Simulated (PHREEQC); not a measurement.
1.5 g of hydrous ferric oxide (600 m²/g; 0.2 weak and 0.005 strong sites per Fe, Dzombak-Morel constants, diffuse double layer) in 1 kg of water with 0.005 mol/kgw of an inert sodium salt and 0.0021 mol/kgw CuSO4, at 25 °C; the pH is set by adding NaOH or the inert anion's acid. O2 is buffered at 0.21 atm. CO2 from the air is kept out. No solid was allowed to form.

Base run: PHREEQC, ion-association model, wateq4f.dat. Each further column changes one thing. The table gives Cu sorbed (%).

```
pH     base  no electrostatic term (-no_edl)  background salt from 0.005 to 0.0005 mol/kgw  oxide from 1.5 to 7.5 g/kgw
-----  ----  -------------------------------  --------------------------------------------  ---------------------------
4       5.5                              [?]                                           5.7                          [?]
4.67   29.8                              [?]                                          30.7                         74.4
5.33   74.8                             89.6                                          75.1                          [?]
6.67   99.1                            100.0                                          99.1                        100.0
7.33   99.1                            100.0                                          99.0                        100.0
8      96.0                            100.0                                          95.8                        100.0
8.67   86.9                             99.7                                          86.5                        100.0
9.33   80.7                              [?]                                          80.3                        100.0
10.67  76.2                              [?]                                          76.6                        100.0
11.33  72.4                              3.5                                          73.4                         99.9
12     62.7                              0.3                                          64.1                         99.7
```

**Question.** Complete the blanks.

**Answer.** 
- 4, no electrostatic term (-no_edl): 6.7
- 4, oxide from 1.5 to 7.5 g/kgw: 25.4
- 4.67, no electrostatic term (-no_edl): 41.7
- 5.33, oxide from 1.5 to 7.5 g/kgw: 97.5
- 9.33, no electrostatic term (-no_edl): 97.4
- 10.67, no electrostatic term (-no_edl): 21.1

In at least one series the solution becomes supersaturated in solids that the run did not let form, among them Tenorite, Brochantite, Antlerite. The database's constant for dissolved Cu(OH)2 is higher than later reviews accept.
